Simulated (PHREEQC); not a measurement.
0.085 mol of Quartz (SiO2) reacts with 1 kg of water at 80 °C by the database's rate law, with 7.4 m² per mol, salt factor 1. Oxygen is held at 0.21 atm. CO2 is held at log p = -0.5 (atm). Precipitation was switched off in this run.

Base run: PHREEQC, ion-association model, phreeqc.dat. Each further column changes one thing. The table gives dissolved Si (mol/kgw).

| time (s) | base | surface area ten times larger | temperature from 80 to 95 °C |
|---|---|---|---|
| 200000 | 7.29e-7 | 7.24e-6 | 2.54e-6 |
| 502000 | 1.83e-6 | 1.80e-5 | 6.35e-6 |
| 1260000 | 4.57e-6 | 4.39e-5 | 1.58e-5 |
| 3170000 | 1.14e-5 | 0.000103 | 3.92e-5 |
| 7960000 | 2.82e-5 | 0.000221 | 9.43e-5 |
| 1.26e7 | 4.39e-5 | 0.000301 | 0.000143 |
| 3.17e7 | 0.000103 | 0.000454 | 0.000308 |
| 7.96e7 | 0.000221 | 0.000503 | 0.000541 |
| 2.00e8 | 0.000386 | 0.000505 | 0.000694 |

Constants without temperature data keep their 25 °C values here.
